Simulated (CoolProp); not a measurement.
A simple Rankine cycle with R1234ze(Z): condensing at 307.15 K, boiler at 1.39 MPa, turbine inlet 376.6 K, turbine efficiency 0.6, pump efficiency 0.7, no recuperator. Each further row changes one setting.

Computed with CoolProp (reference Helmholtz-energy equation of state, Akasaka 2019).

```
case                             thermal efficiency (%)  net work (kJ/kg)  heat in (kJ/kg)  turbine exit temperature (K)  volume ratio over the turbine
-------------------------------  ----------------------  ----------------  ---------------  ----------------------------  -----------------------------
as stated                                             …              20.6              241                         328.0                           6.55
turbine inlet 396.6 K                               8.7              23.1                …                         352.0                           6.24
condensing temperature 299.15 K                       …              23.9              251                         322.8                           8.53
boiler pressure 0.973 MPa                           7.2              18.2              252                         342.4                           4.24
turbine efficiency 0.5                              7.0              17.0              241                         331.9                           6.65
```

Task: Some entries are withheld; supply them.

Result: 
- as stated, thermal efficiency (%): 8.6
- turbine inlet 396.6 K, heat in (kJ/kg): 266
- condensing temperature 299.15 K, thermal efficiency (%): 9.5
